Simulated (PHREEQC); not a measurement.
PHREEQC input (Pitzer model, pitzer.dat):

```
SOLUTION 1
  temp 20
  units mol/kgw
  pH 7 charge
  Cl 0.14
  S(6) 0.00433
  Fe 3e-05
  Mg 0.0043
  C(4) 1 CO2(g) -3.4
END
```

Output (species under 1e-10 mol/kgw left out):

```
Initial solution 1.

-----------------------------Solution composition------------------------------

	Elements           Molality       Moles

	C(4)              1.559e-05   1.559e-05  Equilibrium with CO2(g)
	Cl                1.400e-01   1.400e-01
	Fe                3.000e-05   3.000e-05
	Mg                4.300e-03   4.300e-03
	S(6)              4.330e-03   4.330e-03

----------------------------Description of solution----------------------------

                                       pH  =   0.950      Charge balance
                                       pe  =   4.000
    Specific Conductance (µS/cm,  20°C)  = 42599
                        Density (g/cm³)  =   1.00122
                               Volume (L)  =   1.00440
                        Activity of water  =   0.995
                 Ionic strength (mol/kgw)  =   1.512e-01
                       Mass of water (kg)  =   1.000e+00
                 Total alkalinity (eq/kg)  =  -1.400e-01
                       Total CO2 (mol/kg)  =   1.559e-05
                       Temperature (°C)  =  20.00
                  Electrical balance (eq)  =   2.856e-12
 Percent error, 100*(Cat-|An|)/(Cat+|An|)  =   0.00
                               Iterations  =  22
                         Gamma iterations  =   3
                      Osmotic coefficient  =   0.93883
                         Density of water  =   0.99820
                                  Total H  = 1.111524e+02
                                  Total O  = 5.552357e+01

----------------------------Distribution of species----------------------------

                                                    MacInnes  MacInnes
                                MacInnes       Log       Log       Log    mole V
   Species          Molality    Activity  Molality  Activity     Gamma  cm³/mol

   H+              1.370e-01   1.122e-01    -0.863    -0.950    -0.087      0.00
   H2O             5.551e+01   9.952e-01     1.744    -0.002     0.000     18.05
C(4)          1.559e-05
   CO2             1.559e-05   1.559e-05    -4.807    -4.807     0.000     34.19
Cl            1.400e-01
   Cl-             1.400e-01   1.034e-01    -0.854    -0.986    -0.132     18.23
Fe            3.000e-05
   Fe+2            3.000e-05   1.058e-05    -4.523    -4.976    -0.453    -21.69
Mg            4.300e-03
   Mg+2            4.300e-03   1.586e-03    -2.367    -2.800    -0.433    -20.86
S(6)          4.330e-03
   HSO4-           3.046e-03   2.367e-03    -2.516    -2.626    -0.110     40.22
   SO4-2           1.284e-03   2.542e-04    -2.892    -3.595    -0.703     15.55

------------------------------Saturation indices-------------------------------

  Phase               SI** log IAP   log K(293 K,   1 atm)

  Bischofite       -9.44     -4.78    4.65  MgCl2:6H2O
  Brucite         -18.29    -29.23  -10.94  Mg(OH)2
  CO2(g)           -3.40     -4.81   -1.41  CO2	 Pressure   0.0 atm, phi 1.000
  Epsomite         -4.52     -6.41   -1.89  MgSO4:7H2O
  H2O(g)           -1.64     -0.00    1.63  H2O
  Hexahydrite      -4.85     -6.41   -1.55  MgSO4:6H2O
  Kieserite        -6.21     -6.40   -0.18  MgSO4:H2O
  Leonhardite      -5.52     -6.40   -0.89  MgSO4:4H2O
  Magnesite       -14.65    -22.47   -7.82  MgCO3
  MgCl2_2H2O      -19.76     -4.78   14.98  MgCl2:2H2O
  MgCl2_4H2O      -11.86     -4.78    7.08  MgCl2:4H2O
  Pentahydrite     -5.12     -6.40   -1.28  MgSO4:5H2O

**For a gas, SI = log10(fugacity). Fugacity = pressure * phi / 1 atm.
  For ideal gases, phi = 1.
```

Precipitation was switched off in this run. Rows of some solids may be left out of the saturation table. The pe isn't typed and stays at its default of 4, so the indices of metals, sulfur and redox gases mean little.
